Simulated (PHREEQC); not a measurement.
Part of a PHREEQC output (ion-association model, wateq4f.dat) (species under 1e-09 mol/kgw left out):

```
Initial solution 1.

-----------------------------Solution composition------------------------------

	Elements           Molality       Moles

	Cl                2.100e-03   2.100e-03
	F                 1.360e-02   1.360e-02
	N(-3)             3.000e-04   3.000e-04
	Si                1.200e-03   1.200e-03

----------------------------Description of solution----------------------------

                                       pH  =   2.439      Charge balance
                                       pe  =   4.000
                        Activity of water  =   1.000
                 Ionic strength (mol/kgw)  =   4.892e-03
                       Mass of water (kg)  =   1.000e+00
                 Total alkalinity (eq/kg)  =  -1.540e-02
                       Temperature (°C)  =  68.00
                  Electrical balance (eq)  =   1.343e-12
 Percent error, 100*(Cat-|An|)/(Cat+|An|)  =   0.00
                               Iterations  =  12
                                  Total H  = 1.110285e+02
                                  Total O  = 5.550833e+01

----------------------------Distribution of species----------------------------

                                               Log       Log       Log    mole V
   Species          Molality    Activity  Molality  Activity     Gamma  cm³/mol

   H+              3.921e-03   3.642e-03    -2.407    -2.439    -0.032      0.00
   H2O             5.551e+01   9.997e-01     1.744    -0.000     0.000     18.40
Cl            2.100e-03
   Cl-             2.100e-03   1.934e-03    -2.678    -2.714    -0.036     (0)
F             1.360e-02
   HF              8.693e-03   8.703e-03    -2.061    -2.060     0.000     (0)
   F-              7.513e-04   6.917e-04    -3.124    -3.160    -0.036     (0)
   SiF6-2          6.707e-04   4.869e-04    -3.173    -3.313    -0.139     (0)
   H2F2            3.716e-05   3.720e-05    -4.430    -4.429     0.000     (0)
   HF2-            2.867e-05   2.640e-05    -4.543    -4.578    -0.036     (0)
N(-3)         3.000e-04
   NH4+            3.000e-04   2.765e-04    -3.523    -3.558    -0.036     (0)
Si            1.200e-03
   SiF6-2          6.707e-04   4.869e-04    -3.173    -3.313    -0.139     (0)
   H4SiO4          5.293e-04   5.299e-04    -3.276    -3.276     0.000     (0)

------------------------------Saturation indices-------------------------------

  Phase               SI** log IAP   log K(341 K,   1 atm)

  Chalcedony       -0.16     -3.28   -3.12  SiO2
  Cristobalite     -0.20     -3.28   -3.08  SiO2
  H2(g)           -12.88    -16.19   -3.31  H2
  H2O(g)           -0.54     -0.00    0.54  H2O
  NH3(g)          -10.23     -9.22    1.02  NH3
  O2(g)           -44.79    -47.87   -3.08  O2
  Quartz            0.15     -3.28   -3.43  SiO2
  Silicagel        -0.67     -3.28   -2.61  SiO2
  SiO2(a)          -0.87     -3.28   -2.40  SiO2

**For a gas, SI = log10(fugacity). Fugacity = pressure * phi / 1 atm.
  For ideal gases, phi = 1.
```

What share of the Si does its main species hold, and what mean charge does dissolved Si carry?

SiF6-2 holds 56 % of the Si; over all its species the charge per Si is -1.12.

This is a speciation only: nothing precipitates in the calculation. The solution is supersaturated, for example in Quartz (slow to form), so a real one may precipitate; this is no full list. Complexes and solids missing from the database can't appear. Away from 25 °C the constants follow the database's enthalpies or fits; those with neither stay at their 25 °C values. SiF6-2 is the database's only silicon fluoride. Rows of some solids may be left out of the saturation table. The pe isn't typed and stays at its default of 4, so the indices of metals, sulfur and redox gases mean little. Solids whose constants lack an enthalpy keep their 25 °C log K in the table.
